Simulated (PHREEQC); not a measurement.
**Reverse-osmosis permeate: speciation**

Model water analysis in mg/L, 86 °C, pH 6.38, pe 8.7: Na 6.33; K 2.57; Ca 3.86; Mg 2.43; Cl 9.66; S(6) as SO4 3.51; Alkalinity as HCO3 23.1; Ba 0.0335; Cd 0.975; Zn 0.00579.

Valence states are taken as typed.

Equilibrium calculation in PHREEQC: ion-association model, wateq4f.dat.

Each row changes one thing in this solution. Precipitation was switched off in this run.

```json
[
 {"case": "as made", "HCO3- (mol/kgw)": "0.000376", "CO2 (mol/kgw)": "0.000346", "SO4-2 (mol/kgw)": "3.36e-5", "Cd+2 (mol/kgw)": "8.23e-6", "MgSO4 (mol/kgw)": "2.06e-6", "CaSO4 (mol/kgw)": "7.45e-7", "SI of Otavite (CdCO3)": "-0.24", "SI of Barite (BaSO4)": "-1.71"},
 {"case": "Ba from 0.0335 to 0.101 mg/L", "HCO3- (mol/kgw)": "0.000376", "CO2 (mol/kgw)": "0.000346", "SO4-2 (mol/kgw)": "3.36e-5", "Cd+2 (mol/kgw)": "8.23e-6", "MgSO4 (mol/kgw)": "2.06e-6", "CaSO4 (mol/kgw)": "7.44e-7", "SI of Otavite (CdCO3)": "-0.24", "SI of Barite (BaSO4)": "-1.24"},
 {"case": "all concentrations times 4 at the same typed pH", "HCO3- (mol/kgw)": "0.00149", "CO2 (mol/kgw)": "0.00133", "SO4-2 (mol/kgw)": "0.000116", "Cd+2 (mol/kgw)": "3.00e-5", "MgSO4 (mol/kgw)": "2.06e-5", "CaSO4 (mol/kgw)": "7.55e-6", "SI of Otavite (CdCO3)": "+0.84", "SI of Barite (BaSO4)": "-0.72"},
 {"case": "pH from 6.38 to 5.88 at the same alkalinity", "HCO3- (mol/kgw)": "0.000378", "CO2 (mol/kgw)": "0.00110", "SO4-2 (mol/kgw)": "3.36e-5", "Cd+2 (mol/kgw)": "8.27e-6", "MgSO4 (mol/kgw)": "2.06e-6", "CaSO4 (mol/kgw)": "7.44e-7", "SI of Otavite (CdCO3)": "-0.74", "SI of Barite (BaSO4)": "-1.71"},
 {"case": "pH from 6.38 to 6.68 at the same alkalinity", "HCO3- (mol/kgw)": "0.000375", "CO2 (mol/kgw)": "0.000173", "SO4-2 (mol/kgw)": "3.36e-5", "Cd+2 (mol/kgw)": "8.17e-6", "MgSO4 (mol/kgw)": "2.06e-6", "CaSO4 (mol/kgw)": "7.44e-7", "SI of Otavite (CdCO3)": "+0.05", "SI of Barite (BaSO4)": "-1.71"}
]
```

Complexes and solids missing from the database can't appear. Some of these states are supersaturated (in Otavite, for instance). Away from 25 °C the constants follow the database's enthalpies or fits; those with neither stay at their 25 °C values. The database's zinc carbonate complexes are estimates, stronger than later reviews accept.
